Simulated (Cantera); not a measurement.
Cantera run:

```python
import numpy as np
import cantera as ct

gas_names = [...]  # 93 gases of nasa_gas.yaml made of C, H, N, Ti
cond_names = """
    C(gr) C6H6(L) C7H8(L) C8H18(L),n-octa Ti(a) Ti(b) Ti(L) TiC(s) TiC(L) TiN(s) TiN(L)
""".split()


# ... load() reads the species with a 1 bar reference pressure and builds the phases ...
atoms = {
    'Ti(NMe2)4': {'Ti': 1, 'C': 8, 'H': 24, 'N': 4},
    'C3H8': {'C': 3, 'H': 8},
    'N2': {'N': 2},
}
top_T = {'C(gr)': 4500}  # K; cautious upper limits of use, not melting points


# ... equilibrate(T, P, feed) seeds the gas with the atoms and calls Mixture.equilibrate('TP', solver="vcs", rtol=1e-11, max_steps=5000) ...
results = []
T = 1073.15  # K
P = 13332.2  # Pa
for m in [1.3, 2.7, 5.5, 11, 23, 48, 99, 200]:
    feed = {'Ti(NMe2)4': 1, 'C3H8': 0.63, 'N2': m}  # mol
    mix = equilibrate(T, P, feed)
    results.append((T, P, feed, dict(zip(mix.species_names, mix.species_moles))))

top = {s: max(r[3][s] / sum(r[3][g] for g in gas_names) for r in results) for s in gas_names}
cols = sorted((s for s in top if top[s] > 0.001), key=lambda s: -top[s])[:8]
seen = [c for c in cond_names if any(r[3].get(c, 0) > 1e-12 for r in results)]
print("log10 of partial pressures in bar; condensed amounts in mol")
print(f"{'n(N2)':>10s}" + "".join(f"{s[:9]:>10s}" for s in cols + seen))
for T, P, feed, n in results:
    ng = sum(n[g] for g in gas_names)
    print(f"{feed['N2']:10.4g}" + "".join(f"{np.log10(max(n[s] / ng * P / 1e5, 1e-99)):10.3f}" for s in cols)
          + "".join(f"{n.get(c, 0):10.4g}" for c in seen))
```

Result:

```
log10 of partial pressures in bar; condensed amounts in mol
     n(N2)        N2        H2       CH4     C(gr)    TiN(s)
       1.3    -1.665    -0.954    -3.247     9.817         1
       2.7    -1.523    -0.988    -3.314     9.822         1
       5.5    -1.362    -1.048    -3.435     9.831         1
        11    -1.209    -1.147    -3.632     9.843         1
        23    -1.077    -1.306    -3.950     9.857         1
        48    -0.987    -1.521    -4.379      9.87         1
        99    -0.934    -1.775    -4.887     9.878         1
       200    -0.905    -2.048    -5.434     9.883         1
```

Equilibrium computed with Cantera from the NASA thermochemical tables; the gas is ideal and each condensed phase is pure. The feed counts by its element totals alone. TiN: taken at fixed stoichiometry.
